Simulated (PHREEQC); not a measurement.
Part of a PHREEQC output (ion-association model, phreeqc.dat) (species under 1e-09 mol/kgw left out):

```
Initial solution 1.

-----------------------------Solution composition------------------------------

	Elements           Molality       Moles

	S(6)              1.760e-02   1.760e-02
	Zn                1.500e-02   1.500e-02

----------------------------Description of solution----------------------------

                                       pH  =   2.521      Charge balance
                                       pe  =   4.000
    Specific Conductance (µS/cm,  25°C)  = 3165
                        Density (g/cm³)  =   0.99962
                               Volume (L)  =   1.00306
                        Activity of water  =   0.999
                 Ionic strength (mol/kgw)  =   4.221e-02
                       Mass of water (kg)  =   1.000e+00
                 Total alkalinity (eq/kg)  =  -5.200e-03
                       Temperature (°C)  =  25.00
                  Electrical balance (eq)  =  -4.469e-13
 Percent error, 100*(Cat-|An|)/(Cat+|An|)  =  -0.00
                               Iterations  =   9
                                  Total H  = 1.110176e+02
                                  Total O  = 5.557662e+01

----------------------------Distribution of species----------------------------

                                               Log       Log       Log    mole V
   Species          Molality    Activity  Molality  Activity     Gamma  cm³/mol

   H+              3.504e-03   3.015e-03    -2.455    -2.521    -0.065      0.00
   H2O             5.551e+01   9.995e-01     1.744    -0.000     0.000     18.07
S(6)          1.760e-02
   SO4-2           9.930e-03   4.807e-03    -2.003    -2.318    -0.315     15.17
   ZnSO4           5.125e-03   5.175e-03    -2.290    -2.286     0.004     21.71
   HSO4-           1.696e-03   1.409e-03    -2.771    -2.851    -0.080     40.44
   Zn(SO4)2-2      4.243e-04   2.022e-04    -3.372    -3.694    -0.322    -12.17
Zn            1.500e-02
   Zn+2            9.450e-03   4.593e-03    -2.025    -2.338    -0.313    -24.89
   ZnSO4           5.125e-03   5.175e-03    -2.290    -2.286     0.004     21.71
   Zn(SO4)2-2      4.243e-04   2.022e-04    -3.372    -3.694    -0.322    -12.17
   ZnOH+           2.009e-09   1.669e-09    -8.697    -8.778    -0.080     (0)

------------------------------Saturation indices-------------------------------

  Phase               SI** log IAP   log K(298 K,   1 atm)

  H2(g)           -13.09    -16.19   -3.10  H2
  H2O(g)           -1.50     -0.00    1.50  H2O
  O2(g)           -57.11    -60.00   -2.89  O2
  Zn(OH)2(e)       -8.80      2.70   11.50  Zn(OH)2

**For a gas, SI = log10(fugacity). Fugacity = pressure * phi / 1 atm.
  For ideal gases, phi = 1.
```

Q: What share of the S does its main species hold, and what mean charge does dissolved S carry?

A: SO4-2 holds 56 % of the S; over all its species the charge per S is -1.27.

This is a speciation only: nothing precipitates in the calculation. Complexes and solids missing from the database can't appear. Rows of some solids may be left out of the saturation table. The pe isn't typed and stays at its default of 4, so the indices of metals, sulfur and redox gases mean little.
